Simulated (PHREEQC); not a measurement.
PHREEQC input (ion-association model, phreeqc.dat):

```
SOLUTION 1
  temp 20
  units mmol/kgw
  pH 7 charge
  Cl 12.1
  Zn 5.2
  K 1.7
END
```

Output (species under 1e-12 mol/kgw left out):

```
Initial solution 1.

-----------------------------Solution composition------------------------------

	Elements           Molality       Moles

	Cl                1.210e-02   1.210e-02
	K                 1.700e-03   1.700e-03
	Zn                5.200e-03   5.200e-03

----------------------------Description of solution----------------------------

                                       pH  =   5.737      Charge balance
                                       pe  =   4.000
    Specific Conductance (µS/cm,  20°C)  = 1256
                        Density (g/cm³)  =   0.99893
                               Volume (L)  =   1.00190
                        Activity of water  =   1.000
                 Ionic strength (mol/kgw)  =   1.714e-02
                       Mass of water (kg)  =   1.000e+00
                 Total alkalinity (eq/kg)  =   6.515e-17
                       Temperature (°C)  =  20.00
                  Electrical balance (eq)  =   1.394e-15
 Percent error, 100*(Cat-|An|)/(Cat+|An|)  =   0.00
                               Iterations  =   6
                                  Total H  = 1.110124e+02
                                  Total O  = 5.550622e+01

----------------------------Distribution of species----------------------------

                                               Log       Log       Log    mole V
   Species          Molality    Activity  Molality  Activity     Gamma  cm³/mol

   H+              2.047e-06   1.833e-06    -5.689    -5.737    -0.048      0.00
   OH-             4.262e-09   3.733e-09    -8.370    -8.428    -0.058     -4.22
   H2O             5.551e+01   9.997e-01     1.744    -0.000     0.000     18.05
Cl            1.210e-02
   Cl-             1.202e-02   1.054e-02    -1.920    -1.977    -0.057     18.00
   ZnCl+           7.997e-05   7.022e-05    -4.097    -4.154    -0.057    -19.17
   ZnCl2           7.563e-07   7.593e-07    -6.121    -6.120     0.002    112.53
   ZnOHCl          5.871e-07   5.894e-07    -6.231    -6.230     0.002     (0)
   ZnCl3-          9.919e-09   8.709e-09    -8.004    -8.060    -0.057     16.42
   ZnCl4-2         7.301e-11   4.419e-11   -10.137   -10.355    -0.218    144.84
K             1.700e-03
   K+              1.700e-03   1.490e-03    -2.770    -2.827    -0.057      8.92
Zn            5.200e-03
   Zn+2            5.117e-03   3.097e-03    -2.291    -2.509    -0.218    -24.73
   ZnCl+           7.997e-05   7.022e-05    -4.097    -4.154    -0.057    -19.17
   ZnOH+           1.432e-06   1.259e-06    -5.844    -5.900    -0.056     (0)
   ZnCl2           7.563e-07   7.593e-07    -6.121    -6.120     0.002    112.53
   ZnOHCl          5.871e-07   5.894e-07    -6.231    -6.230     0.002     (0)
   Zn(OH)2         1.155e-08   1.159e-08    -7.938    -7.936     0.002     (0)
   ZnCl3-          9.919e-09   8.709e-09    -8.004    -8.060    -0.057     16.42
   ZnCl4-2         7.301e-11   4.419e-11   -10.137   -10.355    -0.218    144.84

------------------------------Saturation indices-------------------------------

  Phase               SI** log IAP   log K(293 K,   1 atm)

  H2(g)           -19.51    -22.60   -3.09  H2
  H2O(g)           -1.63     -0.00    1.63  H2O
  O2(g)           -45.96    -48.82   -2.85  O2
  Sylvite          -5.68     -4.80    0.87  KCl
  Zn(OH)2(e)       -2.54      8.96   11.50  Zn(OH)2

**For a gas, SI = log10(fugacity). Fugacity = pressure * phi / 1 atm.
  For ideal gases, phi = 1.
```

Precipitation was switched off in this run. Rows of some solids may be left out of the saturation table. The pe isn't typed and stays at its default of 4, so the indices of metals, sulfur and redox gases mean little.
